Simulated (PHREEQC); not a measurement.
PHREEQC input (ion-association model, phreeqc.dat):

```
SOLUTION 1
  temp 30
  units mmol/kgw
  pH 7 charge
  F 17.5
  N(-3) 3
  P 1.2
END
```

Output (species under 1e-12 mol/kgw left out):

```
Initial solution 1.

-----------------------------Solution composition------------------------------

	Elements           Molality       Moles

	F                 1.750e-02   1.750e-02
	N(-3)             3.000e-03   3.000e-03
	P                 1.200e-03   1.200e-03

----------------------------Description of solution----------------------------

                                       pH  =   2.681      Charge balance
                                       pe  =   4.000
    Specific Conductance (µS/cm,  30°C)  = 1333
                        Density (g/cm³)  =   0.99590
                               Volume (L)  =   1.00464
                        Activity of water  =   1.000
                 Ionic strength (mol/kgw)  =   5.238e-03
                       Mass of water (kg)  =   1.000e+00
                 Total alkalinity (eq/kg)  =  -1.570e-02
                       Temperature (°C)  =  30.00
                  Electrical balance (eq)  =   3.630e-15
 Percent error, 100*(Cat-|An|)/(Cat+|An|)  =   0.00
                               Iterations  =   8
                                  Total H  = 1.110425e+02
                                  Total O  = 5.551102e+01

----------------------------Distribution of species----------------------------

                                               Log       Log       Log    mole V
   Species          Molality    Activity  Molality  Activity     Gamma  cm³/mol

   H+              2.238e-03   2.085e-03    -2.650    -2.681    -0.031      0.00
   OH-             7.616e-12   7.037e-12   -11.118   -11.153    -0.034     -3.90
   H2O             5.551e+01   9.996e-01     1.744    -0.000     0.000     18.09
F             1.750e-02
   HF              1.297e-02   1.299e-02    -1.887    -1.886     0.001     12.71
   F-              4.104e-03   3.792e-03    -2.387    -2.421    -0.034     -1.25
   HF2-            2.117e-04   1.958e-04    -3.674    -3.708    -0.034     22.30
N(-3)         3.000e-03
   NH4+            3.000e-03   2.767e-03    -2.523    -2.558    -0.035     18.13
   NH3             1.069e-09   1.070e-09    -8.971    -8.971     0.001     24.59
P             1.200e-03
   H2PO4-          9.221e-04   8.546e-04    -3.035    -3.068    -0.033     33.13
   H3PO4           2.779e-04   2.782e-04    -3.556    -3.556     0.001     47.66
   HPO4-2          3.553e-08   2.615e-08    -7.449    -7.582    -0.133      6.69

------------------------------Saturation indices-------------------------------

  Phase               SI** log IAP   log K(303 K,   1 atm)

  H2(g)           -13.42    -16.53   -3.11  H2
  H2O(g)           -1.38     -0.00    1.38  H2O
  NH3(g)          -10.66     -8.97    1.69  NH3
  O2(g)           -54.80    -57.73   -2.93  O2

**For a gas, SI = log10(fugacity). Fugacity = pressure * phi / 1 atm.
  For ideal gases, phi = 1.
```

This is a speciation only: nothing precipitates in the calculation. Species that the database lacks are ignored. Rows of some solids may be left out of the saturation table. The pe isn't typed and stays at its default of 4, so the indices of metals, sulfur and redox gases mean little. The printed conductance leaves out ions that have no diffusion coefficient in the database.
